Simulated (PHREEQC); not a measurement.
PHREEQC input (ion-association model, phreeqc.dat):

```
SOLUTION 1
  temp 45
  units mol/kgw
  pH 7 charge
  Cl 0.161
  S(6) 0.0093
  Cu(2) 0.0093
  K 0.085
END
```

Output (species under 1e-08 mol/kgw left out):

```
Initial solution 1.

-----------------------------Solution composition------------------------------

	Elements           Molality       Moles

	Cl                1.610e-01   1.610e-01
	Cu(2)             9.300e-03   9.300e-03
	K                 8.500e-02   8.500e-02
	S(6)              9.300e-03   9.300e-03

----------------------------Description of solution----------------------------

                                       pH  =   1.258      Charge balance
                                       pe  =   4.000
    Specific Conductance (µS/cm,  45°C)  = 51647
                        Density (g/cm³)  =   0.99679
                               Volume (L)  =   1.01384
                        Activity of water  =   0.994
                 Ionic strength (mol/kgw)  =   1.780e-01
                       Mass of water (kg)  =   1.000e+00
                 Total alkalinity (eq/kg)  =  -7.600e-02
                       Temperature (°C)  =  45.00
                  Electrical balance (eq)  =   1.991e-14
 Percent error, 100*(Cat-|An|)/(Cat+|An|)  =   0.00
                               Iterations  =  10
                                  Total H  = 1.110884e+02
                                  Total O  = 5.554342e+01

----------------------------Distribution of species----------------------------

                                               Log       Log       Log    mole V
   Species          Molality    Activity  Molality  Activity     Gamma  cm³/mol

   H+              6.938e-02   5.526e-02    -1.159    -1.258    -0.099      0.00
   H2O             5.551e+01   9.944e-01     1.744    -0.002     0.000     18.19
Cl            1.610e-01
   Cl-             1.585e-01   1.135e-01    -0.800    -0.945    -0.145     18.70
   CuCl+           2.297e-03   1.652e-03    -2.639    -2.782    -0.143     -2.80
   CuCl2           1.184e-04   1.233e-04    -3.927    -3.909     0.018     49.01
   CuCl3-          9.623e-08   6.921e-08    -7.017    -7.160    -0.143     (0)
Cu(2)         9.300e-03
   Cu+2            6.608e-03   2.161e-03    -2.180    -2.665    -0.485    -26.00
   CuCl+           2.297e-03   1.652e-03    -2.639    -2.782    -0.143     -2.80
   CuSO4           2.763e-04   2.878e-04    -3.559    -3.541     0.018     15.02
   CuCl2           1.184e-04   1.233e-04    -3.927    -3.909     0.018     49.01
   CuCl3-          9.623e-08   6.921e-08    -7.017    -7.160    -0.143     (0)
K             8.500e-02
   K+              8.455e-02   6.024e-02    -1.073    -1.220    -0.147      9.84
   KSO4-           4.509e-04   3.365e-04    -3.346    -3.473    -0.127     34.78
S(6)          9.300e-03
   HSO4-           6.619e-03   4.921e-03    -2.179    -2.308    -0.129     41.58
   SO4-2           1.953e-03   5.731e-04    -2.709    -3.242    -0.533     17.74
   KSO4-           4.509e-04   3.365e-04    -3.346    -3.473    -0.127     34.78
   CuSO4           2.763e-04   2.878e-04    -3.559    -3.541     0.018     15.02

------------------------------Saturation indices-------------------------------

  Phase               SI** log IAP   log K(318 K,   1 atm)

  H2(g)           -10.61    -13.75   -3.13  H2
  H2O(g)           -1.03     -0.00    1.03  H2O
  O2(g)           -55.84    -58.84   -3.01  O2
  Sylvite          -3.16     -2.17    0.99  KCl

**For a gas, SI = log10(fugacity). Fugacity = pressure * phi / 1 atm.
  For ideal gases, phi = 1.
```

Precipitation was switched off in this run. Complexes and solids missing from the database can't appear. Away from 25 °C the constants follow the database's enthalpies or fits; those with neither stay at their 25 °C values. Rows of some solids may be left out of the saturation table. The pe isn't typed and stays at its default of 4, so the indices of metals, sulfur and redox gases mean little. Solids whose constants lack an enthalpy keep their 25 °C log K in the table.
